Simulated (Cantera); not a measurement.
Input: 1 mol TiN, 0.023 mol H2, 0.43 mol C, equilibrated at 2250 °C and 90.0 Torr.

Method: chemical equilibrium by Gibbs-energy minimisation in Cantera with the NASA 1993 tables (ideal gas, pure condensed phases). Candidate condensed phases: C, C6H6, C7H8, C8H18, Ti, TiC, TiN; 93 gas species. Mutual solubility and eutectic melting of coexisting phases are not modelled. TiN, TiC: taken at fixed stoichiometry. Condensed phases not in the tables: solid solutions among these carbides, nitrides and lower oxides. The numbers say what is thermodynamically allowed, not how fast it happens.

Base state: N2 0.892, H2 0.0835, H 0.0232, HCN 0.000687, Ti 0.000561, HNC 8.26e-5, CN 1.14e-5 (mole fractions); condensed: TiC(s) + TiN(s).

What changes in the equilibrium state with this change: temperature from 2250 °C to 2352 °C?


```csv
species,before,after
N2,0.892,0.886
H2,0.0835,0.0773
H,0.0232,0.0341
Ti,0.000561,0.00237
CN,1.14e-5,1.95e-5
HCN,0.000687,0.000646
HNC,8.26e-5,8.67e-5
"TiC(s), mol",0.430,0.430
"TiN(s), mol",0.570,0.570
```

What changes in the equilibrium state with this change: temperature from 2250 °C to 1877 °C?


| species | before | after |
|---|---|---|
| N2 | 0.892 | 0.901 |
| H2 | 0.0835 | 0.0942 |
| H | 0.0232 | 0.00374 |
| Ti | 0.000561 | 8.73e-7 |
| CN | 1.14e-5 | 1.03e-6 |
| HNC | 8.26e-5 | 5.88e-5 |
| TiC(s), mol | 0.430 | 0.430 |
| TiN(s), mol | 0.570 | 0.570 |
